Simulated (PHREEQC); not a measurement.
Synthetic water in mg/L, 25 °C, pH 5.9, pe 1.1:

```tsv
constituent	mg/L
Na	1.72
K	0.0165
Ca	4.23
Mg	0.262
Cl	3.87
S(6) as SO4	0.998
Alkalinity as HCO3	10.9
Fe(2)	0.0104
Ba	0.0336
Si as SiO2	0.26
Br	0.00336
Mn(2)	0.00621
```

Na is adjusted to close the charge balance.
Valence states are taken as typed.

Model: ion-association model, phreeqc.dat, run in PHREEQC.

| quantity | before | after |
|---|---|---|
| NaHCO3 (mol/kgw) | 7.17e-9 | 4.82e-8 |
| SI of Quartz (SiO2) | -1.38 | -1.38 |
| SI of Barite (BaSO4) | -1.84 | -1.86 |

Question: Name the change that produced these shifts.
A. pH from 5.9 to 5.5 at the same alkalinity
B. pH from 5.9 to 6.2 at the same alkalinity
C. temperature from 25 to 20 °C at the same typed pH
D. Alkalinity from 10.9 to 21.8 mg/L

Answer: D, Alkalinity from 10.9 to 21.8 mg/L

No solid was allowed to form.
